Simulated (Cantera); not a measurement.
A Cantera script and its output.

```python
import numpy as np
import cantera as ct

gas = ct.Solution("gri30.yaml")
gas.TPX = 650, 49000, {'CH4': 1, 'H2': 0.23, 'O2': 3.16, 'N2': 12, 'H2O': 2.9}
flame = ct.FreeFlame(gas, width=0.066)
flame.set_refine_criteria(ratio=3, slope=0.08, curve=0.16)
flame.transport_model = "mixture-averaged"
flame.solve(loglevel=0, auto=True)
z, T = flame.grid, flame.T
thick = (T[-1] - T[0]) / np.gradient(T, z).max()
show = ['CH4', 'H2', 'O2', 'H2O2', 'O', 'CH2O']
print(f"laminar burning velocity  {flame.velocity[0] * 100:.3f} cm/s")
print(f"burnt temperature         {T[-1]:.1f} K")
print(f"thermal thickness         {thick * 1e3:.4f} mm")
print(f"grid points               {len(z)}")
z0 = z[flame.heat_release_rate.argmax()]
print(f"{'z/mm':>9s}{'T/K':>9s}{'u/(m/s)':>9s}" + "".join(f"{s:>11s}" for s in show))
rows = []
for k in (-3, -2, -1.5, -1, -0.5, -0.25, 0, 0.25, 0.5, 1, 2, 4, 8):
    zz = z0 + k * thick
    rows.append([k * thick, np.interp(zz, z, T), np.interp(zz, z, flame.velocity),
                 *(np.interp(zz, z, flame.X[gas.species_index(s)]) for s in show)])
    print(f"{rows[-1][0] * 1e3:9.3f}{rows[-1][1]:9.1f}{rows[-1][2]:9.3f}" + "".join(f"{x:11.3e}" for x in rows[-1][3:]))
```

It prints:

```
laminar burning velocity  76.979 cm/s
burnt temperature         1826.7 K
thermal thickness         1.0452 mm
grid points               135
     z/mm      T/K  u/(m/s)        CH4         H2         O2       H2O2          O       CH2O
   -3.136    650.4    0.770  5.182e-02  1.185e-02  1.638e-01  3.535e-08  8.319e-13  2.812e-07
   -2.090    653.5    0.774  5.162e-02  1.174e-02  1.636e-01  3.667e-07  9.725e-11  3.992e-06
   -1.568    661.8    0.784  5.113e-02  1.162e-02  1.631e-01  1.273e-06  1.238e-09  1.640e-05
   -1.045    706.1    0.837  4.858e-02  1.141e-02  1.599e-01  5.831e-06  6.238e-08  1.074e-04
   -0.523    938.2    1.118  3.558e-02  1.111e-02  1.409e-01  1.675e-05  6.955e-06  5.436e-04
   -0.261   1197.0    1.432  2.054e-02  1.080e-02  1.163e-01  1.234e-05  7.458e-05  6.582e-04
    0.000   1462.5    1.754  5.242e-03  9.284e-03  8.577e-02  1.666e-06  6.380e-04  3.820e-04
    0.261   1584.1    1.895  4.055e-04  6.507e-03  6.825e-02  7.900e-07  1.947e-03  5.046e-05
    0.523   1633.6    1.948  1.784e-05  5.150e-03  6.235e-02  6.866e-07  2.357e-03  2.578e-06
    1.045   1693.2    2.010  4.402e-08  4.142e-03  5.851e-02  4.957e-07  2.022e-03  7.324e-09
    2.090   1752.2    2.073  2.211e-12  2.682e-03  5.618e-02  3.088e-07  1.259e-03  1.510e-12
    4.181   1794.4    2.118  3.061e-18  1.255e-03  5.505e-02  1.737e-07  5.725e-04  2.180e-13
    8.362   1815.7    2.140  6.244e-21  4.750e-04  5.473e-02  9.228e-08  2.154e-04  3.328e-14
```

Cantera simulation using GRI-Mech 3.0 (53 species, 325 reactions); the numbers are that mechanism's predictions, not measurements. Burning velocities carry a grid error of a few per cent, more on coarse grids.
